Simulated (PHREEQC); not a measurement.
Part of a PHREEQC output (ion-association model, wateq4f.dat) (species under 1e-09 mol/kgw left out):

```
Initial solution 1.

-----------------------------Solution composition------------------------------

	Elements           Molality       Moles

	S(6)              2.400e-03   2.400e-03
	Zn                2.400e-03   2.400e-03

----------------------------Description of solution----------------------------

                                       pH  =   5.931      Charge balance
                                       pe  =   4.000
                        Activity of water  =   1.000
                 Ionic strength (mol/kgw)  =   7.828e-03
                       Mass of water (kg)  =   1.000e+00
                 Total alkalinity (eq/kg)  =   5.936e-15
                       Temperature (°C)  =  25.00
                  Electrical balance (eq)  =   1.132e-13
 Percent error, 100*(Cat-|An|)/(Cat+|An|)  =   0.00
                               Iterations  =   5
                                  Total H  = 1.110124e+02
                                  Total O  = 5.551582e+01

----------------------------Distribution of species----------------------------

                                               Log       Log       Log    mole V
   Species          Molality    Activity  Molality  Activity     Gamma  cm³/mol

   H+              1.273e-06   1.173e-06    -5.895    -5.931    -0.036      0.00
   OH-             9.380e-09   8.536e-09    -8.028    -8.069    -0.041     (0)
   H2O             5.551e+01   9.999e-01     1.744    -0.000     0.000     18.07
S(6)          2.400e-03
   SO4-2           1.950e-03   1.356e-03    -2.710    -2.868    -0.158     (0)
   ZnSO4           4.356e-04   4.364e-04    -3.361    -3.360     0.001     (0)
   Zn(SO4)2-2      6.968e-06   4.809e-06    -5.157    -5.318    -0.161     (0)
   HSO4-           1.695e-07   1.546e-07    -6.771    -6.811    -0.040     (0)
Zn            2.400e-03
   Zn+2            1.956e-03   1.373e-03    -2.709    -2.862    -0.154     (0)
   ZnSO4           4.356e-04   4.364e-04    -3.361    -3.360     0.001     (0)
   Zn(SO4)2-2      6.968e-06   4.809e-06    -5.157    -5.318    -0.161     (0)
   ZnOH+           1.408e-06   1.284e-06    -5.851    -5.892    -0.040     (0)
   Zn(OH)2         1.254e-08   1.257e-08    -7.902    -7.901     0.001     (0)

------------------------------Saturation indices-------------------------------

  Phase               SI** log IAP   log K(298 K,   1 atm)

  Bianchite        -3.97     -5.73   -1.76  ZnSO4:6H2O
  Goslarite        -3.77     -5.73   -1.96  ZnSO4:7H2O
  H2(g)           -19.86    -23.01   -3.15  H2
  H2O(g)           -1.51     -0.00    1.51  H2O
  O2(g)           -43.46    -46.36   -2.89  O2
  Zincite(c)       -2.14      9.00   11.14  ZnO
  Zincosite        -8.74     -5.73    3.01  ZnSO4
  Zn(OH)2-a        -3.45      9.00   12.45  Zn(OH)2
  Zn(OH)2-b        -2.75      9.00   11.75  Zn(OH)2
  Zn(OH)2-c        -3.20      9.00   12.20  Zn(OH)2
  Zn(OH)2-e        -2.50      9.00   11.50  Zn(OH)2
  Zn(OH)2-g        -2.71      9.00   11.71  Zn(OH)2
  Zn2(OH)2SO4      -4.23      3.27    7.50  Zn2(OH)2SO4
  Zn3O(SO4)2      -21.48     -2.46   19.02  ZnO:2ZnSO4
  Zn4(OH)6SO4      -7.13     21.27   28.40  Zn4(OH)6SO4
  ZnMetal         -36.62    -10.86   25.76  Zn
  ZnO(a)           -2.31      9.00   11.31  ZnO
  ZnSO4:H2O        -5.16     -5.73   -0.57  ZnSO4:H2O

**For a gas, SI = log10(fugacity). Fugacity = pressure * phi / 1 atm.
  For ideal gases, phi = 1.
```

Q: What share of the S does its main species hold, and what mean charge does dissolved S carry?

A: SO4-2 holds 81 % of the S; over all its species the charge per S is -1.63.

Precipitation was switched off in this run. Complexes and solids missing from the database can't appear. Rows of some solids may be left out of the saturation table. The pe isn't typed and stays at its default of 4, so the indices of metals, sulfur and redox gases mean little.
